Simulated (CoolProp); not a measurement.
A single-stage vapour-compression cycle with the fluid: evaporating at 310.15 K (dew point), condensing at 343.15 K (bubble point), superheat 0 K, subcooling 0 K, compressor efficiency 0.8, no pressure losses. The same conditions are run with several fluids, on thermodynamics alone (safety and materials aside).

The numbers come from the reference Helmholtz-energy equation of state of each fluid (dimethyl carbonate: Zhou 2011; R124: de Vries 1995; R227EA: Lemmon 2016; R113: Marx 1992; R1234ze(Z): Akasaka 2019; CF3OCH3 (HFE-143m): Akasaka 2012) in CoolProp.

```csv
fluid,cooling COP,pressure ratio,discharge temperature (K),refrigerating effect (kJ/kg),volumetric capacity (kJ/m³)
dimethyl carbonate,6.88,3.91,351.2,349,160
R124,5.92,2.31,344.0,99.0,3320
R227EA,5.10,2.30,343.2,61.6,3190
R113,6.55,2.86,343.1,116,614
R1234ze(Z),6.39,2.54,346.3,153,1980
CF3OCH3 (HFE-143m),5.62,2.23,346.7,113,4380
```

The compression ends wet for: R227EA; R113.
